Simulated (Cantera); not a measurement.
# Reactions in the system N-O-V

Standard-state values (1 bar) from the NASA 1993 polynomials, evaluated with Cantera. Values are per mole of reaction as written; species without (g) are pure solids or liquids, kept so even where they would boil at 1 bar. VO: taken at fixed stoichiometry.

2 N(g) + V2O4 ⇌ 2 VO + 2 NO(g)

```csv
T (K),ΔH° (kJ),ΔS° (J/K),ΔG° (kJ),log10 K
1900,-340.6,-25.1,-292.8,8.05
1925,-341.4,-25.6,-292.2,7.93
1950,-342.2,-26.0,-291.5,7.81
1975,-343.0,-26.4,-290.9,7.69
2000,-343.7,-26.8,-290.2,7.58
2025,-344.5,-27.1,-289.5,7.47
```
